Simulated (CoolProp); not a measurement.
A single-stage vapour-compression cycle with the fluid: evaporating at 218.15 K (dew point), condensing at 258.15 K (bubble point), superheat 10 K, subcooling 8 K, compressor efficiency 0.8, no pressure losses. The same conditions are run with several fluids, on thermodynamics alone (safety and materials aside).

Values from CoolProp's reference Helmholtz-energy equation of state of each fluid (isobutane: Bücker 2006; R125: Lemmon 2005; R1234ze(E): Thol 2016; ethane: Bücker 2006; R115: Lemmon 2016; R124: de Vries 1995).

| fluid | cooling COP | pressure ratio | discharge temperature (K) | refrigerating effect (kJ/kg) | volumetric capacity (kJ/m³) |
|---|---|---|---|---|---|
| isobutane | 3.99 | 7.08 | 288.6 | 347 | 135 |
| R125 | 3.87 | 5.68 | 283.2 | 138 | 641 |
| R1234ze(E) | 3.95 | 7.79 | 287.5 | 183 | 171 |
| ethane | 3.64 | 3.55 | 301.3 | 366 | 2910 |
| R115 | 3.89 | 5.66 | 274.5 | 107 | 421 |
| R124 | 3.96 | 8.22 | 289.6 | 158 | 124 |
